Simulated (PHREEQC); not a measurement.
PHREEQC input (ion-association model, phreeqc.dat):

```
SOLUTION 1
  temp 20
  units mmol/kgw
  pH 7 charge
  C(4) 6.7
  Li 13.4
END
```

Output:

```
Initial solution 1.

-----------------------------Solution composition------------------------------

	Elements           Molality       Moles

	C(4)              6.700e-03   6.700e-03
	Li                1.340e-02   1.340e-02

----------------------------Description of solution----------------------------

                                       pH  =  11.039      Charge balance
                                       pe  =   4.000
    Specific Conductance (µS/cm,  20°C)  = 1206
                        Density (g/cm³)  =   0.99874
                               Volume (L)  =   1.00177
                        Activity of water  =   1.000
                 Ionic strength (mol/kgw)  =   1.924e-02
                       Mass of water (kg)  =   1.000e+00
                 Total alkalinity (eq/kg)  =   1.340e-02
                       Total CO2 (mol/kg)  =   6.700e-03
                       Temperature (°C)  =  20.00
                  Electrical balance (eq)  =  -3.904e-13
 Percent error, 100*(Cat-|An|)/(Cat+|An|)  =  -0.00
                               Iterations  =   8
                                  Total H  = 1.110142e+02
                                  Total O  = 5.552718e+01

----------------------------Distribution of species----------------------------

                                               Log       Log       Log    mole V
   Species          Molality    Activity  Molality  Activity     Gamma  cm³/mol

   OH-             8.598e-04   7.480e-04    -3.066    -3.126    -0.061     -4.21
   H+              1.026e-11   9.149e-12   -10.989   -11.039    -0.050      0.00
   H2O             5.551e+01   9.996e-01     1.744    -0.000     0.000     18.05
C(4)          6.700e-03
   CO3-2           5.840e-03   3.476e-03    -2.234    -2.459    -0.225     -5.34
   HCO3-           8.598e-04   7.552e-04    -3.066    -3.122    -0.056     24.42
   CO2             1.658e-08   1.665e-08    -7.780    -7.779     0.002     34.19
   (CO2)2          4.275e-18   4.294e-18   -17.369   -17.367     0.002     68.37
H(0)          1.241e-33
   H2              6.206e-34   6.234e-34   -33.207   -33.205     0.002     28.61
Li            1.340e-02
   Li+             1.340e-02   1.180e-02    -1.873    -1.928    -0.055     -1.17
O(0)          4.877e-28
   O2              2.439e-28   2.449e-28   -27.613   -27.611     0.002     29.98

------------------------------Saturation indices-------------------------------

  Phase               SI** log IAP   log K(293 K,   1 atm)

  CO2(g)           -6.37     -7.78   -1.41  CO2
  H2(g)           -30.12    -33.21   -3.09  H2
  H2O(g)           -1.63     -0.00    1.63  H2O
  O2(g)           -24.76    -27.61   -2.85  O2

**For a gas, SI = log10(fugacity). Fugacity = pressure * phi / 1 atm.
  For ideal gases, phi = 1.
```

This is a speciation only: nothing precipitates in the calculation. Rows of some solids may be left out of the saturation table. The pe isn't typed and stays at its default of 4, so the indices of metals, sulfur and redox gases mean little.
